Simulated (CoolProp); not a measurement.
A single-stage vapour-compression cycle with the fluid: evaporating at 222.15 K (dew point), condensing at 253.15 K (bubble point), superheat 0 K, subcooling 8 K, compressor efficiency 0.75, no pressure losses. The same conditions are run with several fluids, on thermodynamics alone (safety and materials aside).

The numbers come from the reference Helmholtz-energy equation of state of each fluid (isobutane: Bücker 2006; R507A: Lemmon 2003; R1234yf: Lemmon 2022; vinyl chloride: Thol 2022; nitrous oxide: Lemmon 2006; dimethyl ether: Wu 2011) in CoolProp. Blends and air are pseudo-pure fits.

```csv
fluid,cooling COP,pressure ratio,discharge temperature (K),refrigerating effect (kJ/kg),volumetric capacity (kJ/m³)
isobutane,5.10,4.57,271.5,349,176
R507A,?,3.83,271.2,171,783
R1234yf,5.05,4.28,266.5,164,?
vinyl chloride,4.97,4.81,?,351,195
nitrous oxide,4.72,2.89,300.8,285,4660
dimethyl ether,5.05,4.49,290.5,443,310
```

Question: Complete the blanks.

Answer: 
- R507A, cooling COP: 5.00
- R1234yf, volumetric capacity (kJ/m³): 366
- vinyl chloride, discharge temperature (K): 311.8
